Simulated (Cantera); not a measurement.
Charge: 1 mol CHF3, 1.3 mol H2, at 53.0 mbar.

These are equilibrium values from Cantera (NASA tables, ideal gas, pure condensed phases), not measurements of a reactor. Candidate condensed phases: C, C6H6, C7H8, C8H18; 95 gas species. The numbers say what is thermodynamically allowed, not how fast it happens. All values below are at 2227 °C.

Base state: HF 0.894, H2 0.0742, H 0.0298, C2H2 (acetylene) 0.000803, F 0.000749, CF 2.45e-5, C2H 2.31e-5 (mole fractions); condensed: C(graphite).

### Question
What changes in the equilibrium state with this change: CHF3 replaced by CH3F?

### Answer
```csv
species,before,after
H2,0.0742,0.617
HF,0.894,0.290
H,0.0298,0.0858
F,0.000749,8.42e-5
CF,2.45e-5,2.75e-6
"C(graphite), mol",0.994,0.953
```

### Question
What changes in the equilibrium state with this change: H2 from 1.3 to 0.51 mol?

### Answer
| species | before | after |
|---|---|---|
| HF | 0.894 | 0.756 |
| F | 0.000749 | 0.130 |
| CF2 | 3.38e-6 | 0.101 |
| H2 | 0.0742 | 1.77e-6 |
| H | 0.0298 | 0.000145 |
| CF4 | <1e-9 | 0.00611 |
| CF3 | <1e-9 | 0.00195 |
| C(graphite), mol | 0.994 | 0.696 |
Gases not in the tables: C2F6 and larger saturated fluorocarbons.
